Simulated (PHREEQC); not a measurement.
PHREEQC input (ion-association model, wateq4f.dat):

```
SOLUTION 1
  temp 25
  units mol/kgw
  pH 7 charge
  N(5) 0.095
  Cl 5.2e-05
  K 5.2e-05
END
```

Output (species under 1e-10 mol/kgw left out):

```
Initial solution 1.

-----------------------------Solution composition------------------------------

	Elements           Molality       Moles

	Cl                5.200e-05   5.200e-05
	K                 5.200e-05   5.200e-05
	N(5)              9.500e-02   9.500e-02

----------------------------Description of solution----------------------------

                                       pH  =   1.105      Charge balance
                                       pe  =   4.000
                        Activity of water  =   0.997
                 Ionic strength (mol/kgw)  =   9.505e-02
                       Mass of water (kg)  =   1.000e+00
                 Total alkalinity (eq/kg)  =  -9.500e-02
                       Temperature (°C)  =  25.00
                  Electrical balance (eq)  =   9.698e-15
 Percent error, 100*(Cat-|An|)/(Cat+|An|)  =   0.00
                               Iterations  =   7
                                  Total H  = 1.111074e+02
                                  Total O  = 5.579122e+01

----------------------------Distribution of species----------------------------

                                               Log       Log       Log    mole V
   Species          Molality    Activity  Molality  Activity     Gamma  cm³/mol

   H+              9.500e-02   7.861e-02    -1.022    -1.105    -0.082      0.00
   H2O             5.551e+01   9.968e-01     1.744    -0.001     0.000     18.07
Cl            5.200e-05
   Cl-             5.200e-05   3.993e-05    -4.284    -4.399    -0.115     (0)
K             5.200e-05
   K+              5.200e-05   3.993e-05    -4.284    -4.399    -0.115     (0)
N(5)          9.500e-02
   NO3-            9.500e-02   7.197e-02    -1.022    -1.143    -0.121     (0)

------------------------------Saturation indices-------------------------------

  Phase               SI** log IAP   log K(298 K,   1 atm)

  H2(g)           -10.21    -13.36   -3.15  H2
  H2O(g)           -1.51     -0.00    1.51  H2O
  O2(g)           -62.77    -65.66   -2.89  O2

**For a gas, SI = log10(fugacity). Fugacity = pressure * phi / 1 atm.
  For ideal gases, phi = 1.
```

No solid was allowed to form. Rows of some solids may be left out of the saturation table. The pe isn't typed and stays at its default of 4, so the indices of metals, sulfur and redox gases mean little.
